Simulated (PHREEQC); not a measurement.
Part of a PHREEQC output (ion-association model, phreeqc.dat) (species under 1e-09 mol/kgw left out):

```
Initial solution 1.

-----------------------------Solution composition------------------------------

	Elements           Molality       Moles

	Br                7.334e-06   7.334e-06
	Ca                1.104e-02   1.104e-02
	Cl                1.950e-03   1.950e-03
	K                 1.042e-04   1.042e-04
	Mg                1.028e-02   1.028e-02
	Na                1.096e-02   1.096e-02
	S(6)              2.580e-02   2.580e-02

----------------------------Description of solution----------------------------

                                       pH  =   3.040
                                       pe  =  10.300
    Specific Conductance (µS/cm,  11°C)  = 2919
                        Density (g/cm³)  =   1.00306
                               Volume (L)  =   1.00044
                        Activity of water  =   0.999
                 Ionic strength (mol/kgw)  =   7.039e-02
                       Mass of water (kg)  =   1.000e+00
                 Total alkalinity (eq/kg)  =  -1.720e-03
                       Temperature (°C)  =  11.00
                  Electrical balance (eq)  =   1.857e-03
 Percent error, 100*(Cat-|An|)/(Cat+|An|)  =   2.39
                               Iterations  =   5
                                  Total H  = 1.110142e+02
                                  Total O  = 5.560942e+01

----------------------------Distribution of species----------------------------

                                               Log       Log       Log    mole V
   Species          Molality    Activity  Molality  Activity     Gamma  cm³/mol

   H+              1.082e-03   9.120e-04    -2.966    -3.040    -0.074      0.00
   H2O             5.551e+01   9.991e-01     1.744    -0.000     0.000     18.02
Br            7.334e-06
   Br-             7.334e-06   5.759e-06    -5.135    -5.240    -0.105     23.85
Ca            1.104e-02
   Ca+2            7.291e-03   3.200e-03    -2.137    -2.495    -0.358    -17.88
   CaSO4           3.727e-03   3.788e-03    -2.429    -2.422     0.007      6.85
   CaHSO4+         2.363e-05   1.903e-05    -4.627    -4.721    -0.094     (0)
Cl            1.950e-03
   Cl-             1.950e-03   1.551e-03    -2.710    -2.809    -0.099     17.63
K             1.042e-04
   K+              1.002e-04   7.954e-05    -3.999    -4.099    -0.100      8.62
   KSO4-           3.956e-06   3.215e-06    -5.403    -5.493    -0.090     33.78
Mg            1.028e-02
   Mg+2            6.711e-03   3.037e-03    -2.173    -2.518    -0.344    -20.76
   MgSO4           3.566e-03   3.624e-03    -2.448    -2.441     0.007      5.18
Na            1.096e-02
   Na+             1.060e-02   8.575e-03    -1.975    -2.067    -0.092     -2.05
   NaSO4-          3.582e-04   2.910e-04    -3.446    -3.536    -0.090     15.94
S(6)          2.580e-02
   SO4-2           1.751e-02   7.433e-03    -1.757    -2.129    -0.372     12.76
   CaSO4           3.727e-03   3.788e-03    -2.429    -2.422     0.007      6.85
   MgSO4           3.566e-03   3.624e-03    -2.448    -2.441     0.007      5.18
   HSO4-           6.142e-04   4.947e-04    -3.212    -3.306    -0.094     39.21
   NaSO4-          3.582e-04   2.910e-04    -3.446    -3.536    -0.090     15.94
   CaHSO4+         2.363e-05   1.903e-05    -4.627    -4.721    -0.094     (0)
   KSO4-           3.956e-06   3.215e-06    -5.403    -5.493    -0.090     33.78

------------------------------Saturation indices-------------------------------

  Phase               SI** log IAP   log K(284 K,   1 atm)

  Gypsum           -0.03     -4.62   -4.59  CaSO4:2H2O
  H2(g)           -26.71    -29.77   -3.06  H2
  H2O(g)           -1.88     -0.00    1.88  H2O
  Halite           -6.43     -4.88    1.56  NaCl
  O2(g)           -34.81    -37.59   -2.78  O2
  Sylvite          -7.74     -6.91    0.83  KCl

**For a gas, SI = log10(fugacity). Fugacity = pressure * phi / 1 atm.
  For ideal gases, phi = 1.
```

What share of the Na does its main species hold, and what mean charge does dissolved Na carry?

Na+ holds 97 % of the Na; over all its species the charge per Na is 0.93.

Precipitation was switched off in this run. Away from 25 °C the constants follow the database's enthalpies or fits; those with neither stay at their 25 °C values. Rows of some solids may be left out of the saturation table. Solids whose constants lack an enthalpy keep their 25 °C log K in the table.
